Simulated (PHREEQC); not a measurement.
Solution A (0.024 mol/kgw HCl, 5.4e-05 mol/kgw NiSO4 and 4.2e-05 mol/kgw MnSO4) is mixed with solution B (25 mmol/kgw BaBr2) at 50 °C; shares are by mass of water, 1 kg in all. The system is closed to oxygen. CO2 from the air is kept out. Only these solids could form: Barite, Pyrochroite, Ni(OH)2, Ni4(OH)6SO4, Morenosite.

The numbers come from PHREEQC with the ion-association model, wateq4f.dat.

| share of solution B | pH | Barite (mol) | Mn+2 (mol/kgw) | HSO4- (mol/kgw) | SO4-2 (mol/kgw) |
|---|---|---|---|---|---|
| 0 | 1.68 | 0 | 3.97e-5 | 6.72e-5 | 2.86e-5 |
| 0.1 | 1.73 | 8.53e-5 | 3.61e-5 | 6.57e-7 | 3.23e-7 |
| 0.2 | 1.78 | 7.62e-5 | 3.23e-5 | 3.00e-7 | 1.73e-7 |
| 0.3 | 1.84 | 6.68e-5 | 2.84e-5 | 1.81e-7 | 1.23e-7 |
| 0.4 | 1.91 | 5.73e-5 | 2.45e-5 | 1.20e-7 | 9.88e-8 |
| 0.5 | 1.99 | 4.77e-5 | 2.05e-5 | 8.29e-8 | 8.40e-8 |
| 0.6 | 2.09 | 3.82e-5 | 1.65e-5 | 5.69e-8 | 7.41e-8 |
| 0.7 | 2.22 | 2.86e-5 | 1.24e-5 | 3.77e-8 | 6.70e-8 |
| 0.8 | 2.40 | 1.90e-5 | 8.33e-6 | 2.26e-8 | 6.17e-8 |
| 0.9 | 2.70 | 9.43e-6 | 4.18e-6 | 1.03e-8 | 5.75e-8 |
| 1 | 6.62 | 0 | 0 | 0 | 0 |

Barite from share of solution B = 0.1 (pH 1.73), last present at share of solution B = 0.9.

Complexes and solids missing from the database can't appear. At this temperature some constants are extrapolated from 25 °C, and those without enthalpy data are left unchanged.
